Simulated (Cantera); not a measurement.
Cantera with NASA thermochemical tables; ideal gases at 1 bar, condensed phases pure. Values are per mole of reaction as written; species without (g) are pure solids or liquids, kept so even where they would boil at 1 bar.

Problem. Between 1123 and 1298 K, where is each reaction favourable under standard conditions?
- 4 CrN + 6 OH(g) → N2(g) + 2 Cr2O3 + 2 NH3(g)

Solution. 
- 4 CrN + 6 OH(g) → N2(g) + 2 Cr2O3 + 2 NH3(g): ΔG° is -1533 kJ at 1123 K and -1438 kJ at 1298 K; it stays negative (K > 1). ΔH° is -2139 kJ and ΔS° -540 J/K at 1298 K.
